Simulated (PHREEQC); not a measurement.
PHREEQC input (ion-association model, phreeqc.dat):

```
SOLUTION 1
  temp 5
  units mol/kgw
  pH 7 charge
  C(4) 0.029
  K 0.05816
  Si 0.00036
  P 0.00016
END
```

Output (species under 1e-10 mol/kgw left out):

```
Initial solution 1.

-----------------------------Solution composition------------------------------

	Elements           Molality       Moles

	C(4)              2.900e-02   2.900e-02
	K                 5.816e-02   5.816e-02
	P                 1.600e-04   1.600e-04
	Si                3.600e-04   3.600e-04

----------------------------Description of solution----------------------------

                                       pH  =  11.557      Charge balance
                                       pe  =   4.000
    Specific Conductance (µS/cm,   5°C)  = 3909
                        Density (g/cm³)  =   1.00373
                               Volume (L)  =   1.00035
                        Activity of water  =   0.998
                 Ionic strength (mol/kgw)  =   8.598e-02
                       Mass of water (kg)  =   1.000e+00
                 Total alkalinity (eq/kg)  =   5.800e-02
                       Total CO2 (mol/kg)  =   2.900e-02
                       Temperature (°C)  =   5.00
                  Electrical balance (eq)  =   2.328e-16
 Percent error, 100*(Cat-|An|)/(Cat+|An|)  =   0.00
                               Iterations  =  10
                                  Total H  = 1.110159e+02
                                  Total O  = 5.559616e+01

----------------------------Distribution of species----------------------------

                                               Log       Log       Log    mole V
   Species          Molality    Activity  Molality  Activity     Gamma  cm³/mol

   OH-             8.616e-04   6.709e-04    -3.065    -3.173    -0.109     -5.22
   H2O             5.551e+01   9.985e-01     1.744    -0.001     0.000     18.02
C(4)          2.900e-02
   CO3-2           2.758e-02   1.143e-02    -1.559    -1.942    -0.383     -7.66
   HCO3-           1.417e-03   1.137e-03    -2.849    -2.944    -0.096     22.83
   CO2             1.016e-08   1.037e-08    -7.993    -7.984     0.009     33.37
K             5.816e-02
   K+              5.815e-02   4.542e-02    -1.235    -1.343    -0.107      8.30
   KHPO4-          5.031e-06   4.037e-06    -5.298    -5.394    -0.096     40.25
P             1.600e-04
   HPO4-2          1.125e-04   4.558e-05    -3.949    -4.341    -0.392      7.83
   PO4-3           4.243e-05   4.827e-06    -4.372    -5.316    -0.944    -19.97
   KHPO4-          5.031e-06   4.037e-06    -5.298    -5.394    -0.096     40.25
   H2PO4-          2.863e-09   2.297e-09    -8.543    -8.639    -0.096     33.88
Si            3.600e-04
   H3SiO4-         3.452e-04   2.711e-04    -3.462    -3.567    -0.105     27.26
   H4SiO4          1.109e-05   1.131e-05    -4.955    -4.946     0.009     54.40
   H2SiO4-2        3.694e-06   1.531e-06    -5.432    -5.815    -0.383     (0)

------------------------------Saturation indices-------------------------------

  Phase               SI** log IAP   log K(278 K,   1 atm)

  Chalcedony       -1.14     -4.95   -3.80  SiO2
  CO2(g)           -6.79     -7.98   -1.19  CO2
  H2(g)           -31.14    -34.17   -3.03  H2
  H2O(g)           -2.06     -0.00    2.06  H2O
  O2(g)           -28.24    -30.96   -2.71  O2
  Quartz           -0.65     -4.95   -4.30  SiO2
  SiO2(a)          -2.06     -4.95   -2.89  SiO2

**For a gas, SI = log10(fugacity). Fugacity = pressure * phi / 1 atm.
  For ideal gases, phi = 1.
```

Precipitation was switched off in this run. Complexes and solids missing from the database can't appear. Away from 25 °C the constants follow the database's enthalpies or fits; those with neither stay at their 25 °C values. Rows of some solids may be left out of the saturation table. The pe isn't typed and stays at its default of 4, so the indices of metals, sulfur and redox gases mean little. Solids whose constants lack an enthalpy keep their 25 °C log K in the table.
